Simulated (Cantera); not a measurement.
**Thermodynamics of hydrogen reduction and annealing atmospheres, feed SiO2 + H2 + N2**

A closed system holds: 1 mol SiO2, 17 mol H2, 3.3 mol N2.

Cantera equilibrium calculation (NASA polynomials, part measured and part estimated; ideal gas, pure solids and liquids). Candidate condensed phases: H2O, Si, SiO2, Si2N2O, Si3N4; 35 gas species. N2 is the only nitrogen source here; it is nearly inert below about 1500 K, so the nitride shown seldom forms there in practice. Mutual solubility and eutectic melting of coexisting phases are not modelled. The tables hold silica as quartz up to 1696 K and as liquid above; real silica turns to tridymite and cristobalite and melts near 1996 K. Rates play no part.

Stable condensed phases:

```
T in °C \ P in Pa
              10      32     100     320    1000    3200   10000   32000  100000  320000 1000000
   1502        A       A       B       B       B       B       B       B       B       C       C
   1402        B       B       B       B       B       B       B       B       C       C       C
   1302        B       B       B       B       B       B       B       C       C       C       C
   1202        B       B       B       B       B       B       C       C       C       C       C
   1102        B       B       B       B       C       C       C       C       C       C       C
   1002        B       B       B       C       C       C       C       C       C       C       C
    902        B       B       C       C       C       C       C       C       C       C       C
    802        B       B       C       C       C       C       C       C       C       C       C
    702        B       B       B       C       C       C       C       C       C       C       C
    602        B       B       B       B       B       C       C       C       C       C       C
    502        B       B       B       B       B       B       B       C       C       C       C
```

A: gas only; B: SiO2; C: SiO2 + Si2N2O.
